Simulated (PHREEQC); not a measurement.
1 g of hydrous ferric oxide (600 m²/g; 0.2 weak and 0.005 strong sites per Fe, Dzombak-Morel constants, diffuse double layer) in 1 kg of water with 0.1 mol/kgw of an inert sodium salt and 6.8 mmol/kgw NaAsO2 and 0.49 mmol/kgw NiCl2, at 25 °C; the pH is set by adding NaOH or the inert anion's acid. The system is closed to oxygen. No CO2 enters from the air. No solid was allowed to form.

Base run: PHREEQC, ion-association model, wateq4f.dat. Each further column changes one thing. The table gives As sorbed (%).

| pH | base | no electrostatic term (-no_edl) | background salt from 0.1 to 0.01 mol/kgw | oxide from 1 to 5 g/kgw |
|---|---|---|---|---|
| 4 | 28.7 | 14.6 | 30.7 | 97.4 |
| 5.33 | 32.1 | 30.8 | 32.5 | 99.7 |
| 6 | 32.7 | 32.5 | 32.9 | 99.8 |
| 7.33 | 32.8 | 32.7 | 32.9 | 99.9 |
| 8.67 | 31.3 | 29.5 | 31.6 | 99.8 |
| 10 | 22.5 | 24.5 | 22.2 | 98.1 |
| 10.67 | 17.3 | 10.8 | 18.4 | 90.1 |
| 12 | 2.7 | 1.6 | 5.2 | 23.2 |

In at least one series the solution becomes supersaturated in solids that the run did not let form, among them Ni(OH)2.
